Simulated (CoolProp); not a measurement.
CHF3 (R23) at 232.62 K and 1.42 MPa flows at 0.17 m/s in a round tube of 20 mm bore and 45 µm roughness, fully developed (64/Re and Nu = 3.66 if laminar; Colebrook and Gnielinski if turbulent). Each further row changes one setting.

Computed with CoolProp (reference Helmholtz-energy equation of state, Penoncello 2003).

| case | Reynolds number | Darcy friction factor | pressure drop (Pa/m) | heat-transfer coefficient (W/(m² K)) | mass flow (kg/h) |
|---|---|---|---|---|---|
| as stated | 25700 | 0.0292 | 26.9 | … | 245 |
| velocity 0.34 m/s | 51300 | 0.0270 | … | 1300 | … |
| diameter 40 mm | 51300 | 0.0243 | 11.2 | 594 | … |

**Question.** Complete the blanks.

**Answer.** 
- as stated, heat-transfer coefficient (W/(m² K)): 678
- velocity 0.34 m/s, pressure drop (Pa/m): 99.6
- velocity 0.34 m/s, mass flow (kg/h): 491
- diameter 40 mm, mass flow (kg/h): 981

Viscosity comes from a separate model (Shan 2000). Thermal conductivity comes from a separate model (Shan 2000).
